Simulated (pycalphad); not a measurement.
# The Al-Ta system

Computed with pycalphad from the COST 507 light-alloy database (1999), at 1 atm. No gas phase is included, though pure Al would boil below 2777 °C. The data set is of 1999 and partly superseded. Diffusion is slow at the low end, where real alloys seldom reach equilibrium.

Phases 1 to 3 are ordered by rising Ta content. The map covers 227 °C to 2777 °C; reactions that its mapper missed or could not classify are not listed.

```csv
reaction on cooling,T (°C),Ta in phase 1 (at.%),Ta in phase 2 (at.%),Ta in phase 3 (at.%)
LIQUID + BCC_A2 → SIGMA,(withheld),64.3,72.1,87.7
LIQUID → AL3M_D022 + AL3TA2_H,1553.5,25.0,36.6,40.0
LIQUID → AL3TA2_H + SIGMA,1546.6,40.0,44.4,57.6
LIQUID + AL3M_D022 → FCC_A1,(withheld),0.01,0.09,25.0
```

Task: Some entries are withheld; supply them.

Result: 
- LIQUID + BCC_A2 → SIGMA, T (°C): 1997.3
- LIQUID + AL3M_D022 → FCC_A1, T (°C): 660.9

Database names, with the compositions (at.%) that they take in these runs: SIGMA: Ta 57-73 Al 27-43; AL3M_D022: Al 75 Ta 25; AL3TA2_H: Al 60 Ta 40. FCC_A1 is fcc; BCC_A2 is bcc.
